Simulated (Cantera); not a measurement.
**Dilute partial oxidation**

An isothermal, constant-pressure homogeneous reactor starts with 0.622 % C2H6, 0.671 % O2, 98.7 % N2, at 1550 K and 12000 Torr.

Detailed kinetics in Cantera: GRI-Mech 3.0 (53 species, 325 reactions). The pressure lies above the range GRI-Mech 3.0 was tuned for (to about 10 atm).

```csv
t (s),x C2H6,x O2,x H,x C2H,x CH3,x CO2
2.00e-6,0.00615,0.00671,2.13e-6,<1e-12,8.23e-5,2.03e-8
1.50e-5,0.00447,0.00646,1.61e-5,9.10e-10,0.000146,5.02e-6
0.000112,7.70e-5,0.00276,2.29e-5,2.56e-8,5.63e-5,0.000176
0.000843,1.24e-5,0.000647,4.78e-6,3.97e-9,1.43e-5,0.000399
0.00632,1.89e-6,0.000102,1.24e-6,8.69e-10,4.13e-6,0.000533
0.0474,6.30e-7,1.07e-6,6.98e-7,4.61e-10,2.24e-6,0.000690
0.356,3.43e-7,<1e-12,7.47e-7,4.53e-10,1.64e-6,0.00108
2.67,1.38e-7,<1e-12,8.29e-7,3.67e-10,1.02e-6,0.00102
20.0,5.70e-8,<1e-12,9.45e-7,1.34e-10,6.27e-7,0.000600
```
x: mole fraction; the columns are a selection and need not sum to one.

Equilibrium at this temperature and pressure: C2H6 <1e-12, O2 <1e-12, H 1.05e-6, C2H <1e-12, CH3 6.23e-11, CO2 0.000191 (gas phase only).
